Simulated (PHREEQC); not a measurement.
PHREEQC input (ion-association model, wateq4f.dat):

```
SOLUTION_MASTER_SPECIES
  Tma  Tma+  0  Tma  74.145  # tetramethylammonium, taken as a free cation
SOLUTION_SPECIES
  Tma+ = Tma+
    -log_k 0
    -gamma 4.0 0
SOLUTION 1
  temp 25
  units mmol/kgw
  pH 7 charge
  Si 24.2
  F 145.34
  Tma 0.14
  N(-3) 46
END
```

Output (species under 1e-08 mol/kgw left out):

```
Initial solution 1.

-----------------------------Solution composition------------------------------

	Elements           Molality       Moles

	F                 1.453e-01   1.453e-01
	N(-3)             4.600e-02   4.600e-02
	Si                2.420e-02   2.420e-02
	Tma               1.400e-04   1.400e-04

----------------------------Description of solution----------------------------

                                       pH  =   2.728      Charge balance
                                       pe  =   4.000
                        Activity of water  =   0.999
                 Ionic strength (mol/kgw)  =   7.193e-02
                       Mass of water (kg)  =   1.000e+00
                 Total alkalinity (eq/kg)  =  -9.920e-02
                       Temperature (°C)  =  25.00
                  Electrical balance (eq)  =   3.890e-12
 Percent error, 100*(Cat-|An|)/(Cat+|An|)  =   0.00
                               Iterations  =  15
                                  Total H  = 1.112039e+02
                                  Total O  = 5.550876e+01

----------------------------Distribution of species----------------------------

                                               Log       Log       Log    mole V
   Species          Molality    Activity  Molality  Activity     Gamma  cm³/mol

   H+              2.229e-03   1.870e-03    -2.652    -2.728    -0.076      0.00
   H2O             5.551e+01   9.987e-01     1.744    -0.001     0.000     18.07
F             1.453e-01
   SiF6-2          2.356e-02   9.827e-03    -1.628    -2.008    -0.380     (0)
   HF              2.667e-03   2.711e-03    -2.574    -2.567     0.007     (0)
   F-              1.230e-03   9.666e-04    -2.910    -3.015    -0.105     (0)
   H2F2            1.884e-05   1.915e-05    -4.725    -4.718     0.007     (0)
   HF2-            1.279e-05   1.006e-05    -4.893    -4.998    -0.105     (0)
N(-3)         4.600e-02
   NH4+            4.600e-02   3.680e-02    -1.337    -1.434    -0.097     (0)
   NH3             1.122e-08   1.122e-08    -7.950    -7.950     0.000     (0)
Si            2.420e-02
   SiF6-2          2.356e-02   9.827e-03    -1.628    -2.008    -0.380     (0)
   H4SiO4          6.366e-04   6.472e-04    -3.196    -3.189     0.007     (0)
Tma           1.400e-04
   Tma+            1.400e-04   1.109e-04    -3.854    -3.955    -0.101     (0)

------------------------------Saturation indices-------------------------------

  Phase               SI** log IAP   log K(298 K,   1 atm)

  Chalcedony        0.36     -3.19   -3.55  SiO2
  Cristobalite      0.40     -3.19   -3.59  SiO2
  H2(g)           -13.46    -16.61   -3.15  H2
  H2O(g)           -1.51     -0.00    1.51  H2O
  NH3(g)           -9.72     -7.95    1.77  NH3
  O2(g)           -56.28    -59.17   -2.89  O2
  Quartz            0.79     -3.19   -3.98  SiO2
  Silicagel        -0.17     -3.19   -3.02  SiO2
  SiO2(a)          -0.48     -3.19   -2.71  SiO2

**For a gas, SI = log10(fugacity). Fugacity = pressure * phi / 1 atm.
  For ideal gases, phi = 1.
```

No solid was allowed to form. The solution is supersaturated, for example in Quartz (slow to form), Chalcedony (slow to form), so a real one may precipitate; this is no full list. Species that the database lacks are ignored. (CH3)4N+ isn't in the database: it is added as a free cation with an ion size of 4 Å. SiF6-2 is the database's only silicon fluoride. Rows of some solids may be left out of the saturation table. The pe isn't typed and stays at its default of 4, so the indices of metals, sulfur and redox gases mean little.
